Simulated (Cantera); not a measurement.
Cantera with NASA thermochemical tables; ideal gases at 1 bar, condensed phases pure. Values are per mole of reaction as written; species without (g) are pure solids or liquids, kept so even where they would boil at 1 bar.

2 Cl(g) + Mg → MgCl2, with ΔH° = -884.2 kJ and ΔS° = -273.2 J/K at 300 K.

**Question.** How far is the shortcut ΔG° ≈ ΔH°(300 K) − T·ΔS°(300 K) from the full temperature-dependent value at 1550, 1575, 1600, 1625, 1650, 1675, 1700, 1725 K?

**Answer.** 
```
T (K)  shortcut (kJ)  full (kJ)  difference (kJ)  difference in log10 K  condensed phases
-----  -------------  ---------  ---------------  ---------------------  ----------------
1550          -460.7     -487.6             26.9                  -0.91   Mg(l), MgCl2(l)
1575          -453.9     -481.9             28.0                  -0.93   Mg(l), MgCl2(l)
1600          -447.0     -476.3             29.2                  -0.95   Mg(l), MgCl2(l)
1625          -440.2     -470.6             30.4                  -0.98   Mg(l), MgCl2(l)
1650          -433.4     -465.0             31.6                  -1.00   Mg(l), MgCl2(l)
1675          -426.5     -459.4             32.8                  -1.02   Mg(l), MgCl2(l)
1700          -419.7     -453.8             34.1                  -1.05   Mg(l), MgCl2(l)
1725          -412.9     -448.2             35.3                  -1.07   Mg(l), MgCl2(l)
```
The shortcut ignores heat capacities and the phase changes listed.
